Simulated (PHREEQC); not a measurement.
PHREEQC input (ion-association model, phreeqc.dat):

```
SOLUTION 1
  temp 25
  units mmol/kgw
  pH 7 charge
  S(6) 6
  Cu(2) 6
  Cl 4.84
  Na 4.6
END
```

Output (species under 1e-10 mol/kgw left out):

```
Initial solution 1.

-----------------------------Solution composition------------------------------

	Elements           Molality       Moles

	Cl                4.840e-03   4.840e-03
	Cu(2)             6.000e-03   6.000e-03
	Na                4.600e-03   4.600e-03
	S(6)              6.000e-03   6.000e-03

----------------------------Description of solution----------------------------

                                       pH  =   3.771      Charge balance
                                       pe  =   4.000
    Specific Conductance (µS/cm,  25°C)  = 1606
                        Density (g/cm³)  =   0.99823
                               Volume (L)  =   1.00302
                        Activity of water  =   1.000
                 Ionic strength (mol/kgw)  =   2.307e-02
                       Mass of water (kg)  =   1.000e+00
                 Total alkalinity (eq/kg)  =  -2.400e-04
                       Temperature (°C)  =  25.00
                  Electrical balance (eq)  =   4.762e-15
 Percent error, 100*(Cat-|An|)/(Cat+|An|)  =   0.00
                               Iterations  =  11
                                  Total H  = 1.110127e+02
                                  Total O  = 5.553022e+01

----------------------------Distribution of species----------------------------

                                               Log       Log       Log    mole V
   Species          Molality    Activity  Molality  Activity     Gamma  cm³/mol

   H+              1.916e-04   1.694e-04    -3.718    -3.771    -0.053      0.00
   H2O             5.551e+01   9.997e-01     1.744    -0.000     0.000     18.07
Cl            4.840e-03
   Cl-             4.806e-03   4.136e-03    -2.318    -2.383    -0.065     18.19
   CuCl+           3.426e-05   2.952e-05    -4.465    -4.530    -0.065      0.75
   CuCl2           6.522e-08   6.557e-08    -7.186    -7.183     0.002     31.02
Cu(2)         6.000e-03
   Cu+2            4.593e-03   2.652e-03    -2.338    -2.576    -0.238    -26.27
   CuSO4           1.373e-03   1.380e-03    -2.862    -2.860     0.002     13.09
   CuCl+           3.426e-05   2.952e-05    -4.465    -4.530    -0.065      0.75
   CuOH+           1.816e-07   1.565e-07    -6.741    -6.806    -0.065     (0)
   CuCl2           6.522e-08   6.557e-08    -7.186    -7.183     0.002     31.02
   Cu2(OH)2+2      1.927e-08   1.072e-08    -7.715    -7.970    -0.255     (0)
   Cu(OH)2         1.919e-09   1.929e-09    -8.717    -8.715     0.002     (0)
Na            4.600e-03
   Na+             4.542e-03   3.934e-03    -2.343    -2.405    -0.062     -1.31
   NaSO4-          5.783e-05   5.025e-05    -4.238    -4.299    -0.061     14.79
S(6)          6.000e-03
   SO4-2           4.521e-03   2.549e-03    -2.345    -2.594    -0.249     14.97
   CuSO4           1.373e-03   1.380e-03    -2.862    -2.860     0.002     13.09
   NaSO4-          5.783e-05   5.025e-05    -4.238    -4.299    -0.061     14.79
   HSO4-           4.861e-05   4.198e-05    -4.313    -4.377    -0.064     40.39

------------------------------Saturation indices-------------------------------

  Phase               SI** log IAP   log K(298 K,   1 atm)

  H2(g)           -15.59    -18.69   -3.10  H2
  H2O(g)           -1.50     -0.00    1.50  H2O
  Halite           -6.36     -4.79    1.57  NaCl
  O2(g)           -52.10    -55.00   -2.89  O2

**For a gas, SI = log10(fugacity). Fugacity = pressure * phi / 1 atm.
  For ideal gases, phi = 1.
```

Precipitation was switched off in this run. Rows of some solids may be left out of the saturation table. The pe isn't typed and stays at its default of 4, so the indices of metals, sulfur and redox gases mean little.
